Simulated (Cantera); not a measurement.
Cantera run, input and output.

```python
import numpy as np
import cantera as ct

gas = ct.Solution("gri30.yaml")
gas.TPX = 1050, 220000, {'C2H4': 1, 'O2': 3.23, 'N2': 22.6}
reactor = ct.IdealGasConstPressureReactor(gas, energy="on", clone=False)
net = ct.ReactorNet([reactor])
net.rtol, net.atol = 1e-08, 1e-16
show = ['C2H4', 'O2', 'CH2', 'CO2', 'CH3']
times = np.geomspace(1e-05, 5, 10)

steps = ct.SolutionArray(gas, extra=["t"])
rows = []
print(f"{'t/s':>10s}{'T/K':>9s}{'P/Pa':>11s}" + "".join(f"{s:>11s}" for s in show))
for t in times:
    while net.time < t:
        t_next = net.step()
        steps.append(gas.state, t=t_next)
    rows.append([np.interp(t, steps.t, y) for y in (steps.T, steps.P, *steps(*show).X.T)])
    print(f"{t:10.3e}{rows[-1][0]:9.1f}{rows[-1][1]:11.4g}" + "".join(f"{x:11.3e}" for x in rows[-1][2:]))
rate = np.gradient(steps.T, steps.t)
print("integrator steps:", len(steps.t))
if steps.T.max() > steps.T[0] + 200:
    print(f"time of steepest temperature rise: {steps.t[rate.argmax()]:.4e} s")
gas.TPX = 1050, 220000, {'C2H4': 1, 'O2': 3.23, 'N2': 22.6}
gas.equilibrate("HP")
print(f"equilibrium (HP): T = {gas.T:.1f} K  " + "  ".join(f"{s} {gas[s].X[0]:.3e}" for s in show))
```

Result:

```
       t/s      T/K       P/Pa       C2H4         O2        CH2        CO2        CH3
 1.000e-05   1050.0    2.2e+05  3.727e-02  1.204e-01  9.690e-25  5.973e-23  2.413e-15
 4.298e-05   1050.0    2.2e+05  3.727e-02  1.204e-01  6.895e-24  1.754e-21  1.328e-14
 1.847e-04   1050.0    2.2e+05  3.727e-02  1.204e-01  3.831e-23  4.280e-20  5.746e-14
 7.937e-04   1050.0    2.2e+05  3.727e-02  1.204e-01  2.587e-22  1.144e-18  2.037e-13
 3.411e-03   1050.0    2.2e+05  3.727e-02  1.204e-01  2.160e-21  3.904e-17  5.159e-13
 1.466e-02   1050.0    2.2e+05  3.727e-02  1.204e-01  2.900e-20  1.828e-15  2.648e-12
 6.300e-02   1050.0    2.2e+05  3.727e-02  1.204e-01  6.753e-17  1.448e-11  6.958e-09
 2.707e-01   2286.5    2.2e+05  5.288e-28  9.337e-03  2.542e-18  6.908e-02  8.155e-18
 1.163e+00   2286.3    2.2e+05  5.311e-28  9.293e-03  2.543e-18  6.907e-02  8.177e-18
 5.000e+00   2286.3    2.2e+05  5.311e-28  9.293e-03  2.543e-18  6.907e-02  8.177e-18
integrator steps: 2347
time of steepest temperature rise: 7.0584e-02 s
equilibrium (HP): T = 2286.3 K  C2H4 6.104e-28  O2 9.293e-03  CH2 3.260e-18  CO2 6.907e-02  CH3 1.109e-17
```

Detailed kinetics in Cantera: GRI-Mech 3.0 (53 species, 325 reactions). GRI-Mech 3.0 was tuned for natural gas; its chemistry of ethylene as a main component is partial and can be far from experiment.
